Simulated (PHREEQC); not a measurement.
Part of a PHREEQC output (ion-association model, phreeqc.dat) (species under 1e-09 mol/kgw left out):

```
Initial solution 1.

-----------------------------Solution composition------------------------------

	Elements           Molality       Moles

	Cl                4.412e-02   4.412e-02
	K                 1.200e-04   1.200e-04
	Na                3.800e-02   3.800e-02
	S(6)              1.900e-02   1.900e-02
	Zn                2.200e-02   2.200e-02

----------------------------Description of solution----------------------------

                                       pH  =   5.097      Charge balance
                                       pe  =   4.000
    Specific Conductance (µS/cm,  80°C)  = 15670
                        Density (g/cm³)  =   0.97661
                               Volume (L)  =   1.02980
                        Activity of water  =   0.998
                 Ionic strength (mol/kgw)  =   8.928e-02
                       Mass of water (kg)  =   1.000e+00
                 Total alkalinity (eq/kg)  =   3.033e-15
                       Temperature (°C)  =  80.00
                  Electrical balance (eq)  =  -2.385e-12
 Percent error, 100*(Cat-|An|)/(Cat+|An|)  =  -0.00
                               Iterations  =   7
                                  Total H  = 1.110125e+02
                                  Total O  = 5.558224e+01

----------------------------Distribution of species----------------------------

                                               Log       Log       Log    mole V
   Species          Molality    Activity  Molality  Activity     Gamma  cm³/mol

   H+              9.824e-06   7.997e-06    -5.008    -5.097    -0.089      0.00
   OH-             4.301e-08   3.217e-08    -7.366    -7.492    -0.126     -4.13
   H2O             5.551e+01   9.981e-01     1.744    -0.001     0.000     18.54
Cl            4.412e-02
   Cl-             4.030e-02   3.034e-02    -1.395    -1.518    -0.123     17.77
   ZnCl+           3.596e-03   2.718e-03    -2.444    -2.566    -0.122     15.91
   ZnCl2           1.019e-04   1.041e-04    -3.992    -3.983     0.009     41.85
   ZnCl3-          6.191e-06   4.680e-06    -5.208    -5.330    -0.122     18.51
   ZnOHCl          5.276e-07   5.386e-07    -6.278    -6.269     0.009     (0)
   ZnCl4-2         2.921e-07   1.028e-07    -6.534    -6.988    -0.454    149.05
K             1.200e-04
   K+              1.130e-04   8.482e-05    -3.947    -4.071    -0.125     10.25
   KSO4-           6.955e-06   5.394e-06    -5.158    -5.268    -0.110     34.30
Na            3.800e-02
   Na+             3.701e-02   2.849e-02    -1.432    -1.545    -0.114      0.44
   NaSO4-          9.949e-04   7.716e-04    -3.002    -3.113    -0.110     11.92
S(6)          1.900e-02
   SO4-2           1.153e-02   4.025e-03    -1.938    -2.395    -0.457     16.68
   ZnSO4           5.677e-03   5.795e-03    -2.246    -2.237     0.009     16.79
   NaSO4-          9.949e-04   7.716e-04    -3.002    -3.113    -0.110     11.92
   Zn(SO4)2-2      3.864e-04   1.326e-04    -3.413    -3.877    -0.464     14.05
   HSO4-           1.675e-05   1.282e-05    -4.776    -4.892    -0.116     41.68
   KSO4-           6.955e-06   5.394e-06    -5.158    -5.268    -0.110     34.30
Zn            2.200e-02
   Zn+2            1.221e-02   4.296e-03    -1.913    -2.367    -0.454    -27.58
   ZnSO4           5.677e-03   5.795e-03    -2.246    -2.237     0.009     16.79
   ZnCl+           3.596e-03   2.718e-03    -2.444    -2.566    -0.122     15.91
   Zn(SO4)2-2      3.864e-04   1.326e-04    -3.413    -3.877    -0.464     14.05
   ZnCl2           1.019e-04   1.041e-04    -3.992    -3.983     0.009     41.85
   ZnOH+           2.601e-05   1.991e-05    -4.585    -4.701    -0.116     (0)
   ZnCl3-          6.191e-06   4.680e-06    -5.208    -5.330    -0.122     18.51
   ZnOHCl          5.276e-07   5.386e-07    -6.278    -6.269     0.009     (0)
   ZnCl4-2         2.921e-07   1.028e-07    -6.534    -6.988    -0.454    149.05

------------------------------Saturation indices-------------------------------

  Phase               SI** log IAP   log K(353 K,   1 atm)

  H2(g)           -18.42    -21.54   -3.13  H2
  H2O(g)           -0.33     -0.00    0.33  H2O
  Halite           -4.67     -3.06    1.61  NaCl
  O2(g)           -31.20    -34.31   -3.11  O2
  Sylvite          -6.72     -5.59    1.13  KCl
  Zn(OH)2(e)       -3.67      7.83   11.50  Zn(OH)2

**For a gas, SI = log10(fugacity). Fugacity = pressure * phi / 1 atm.
  For ideal gases, phi = 1.
```

Question: What share of the K does its main species hold, and what mean charge does dissolved K carry?

Answer: K+ holds 94 % of the K; over all its species the charge per K is 0.88.

No solid was allowed to form. Constants without temperature data keep their 25 °C values here. Rows of some solids may be left out of the saturation table. The pe isn't typed and stays at its default of 4, so the indices of metals, sulfur and redox gases mean little. The printed conductance leaves out ions that have no diffusion coefficient in the database. Solids whose constants lack an enthalpy keep their 25 °C log K in the table.
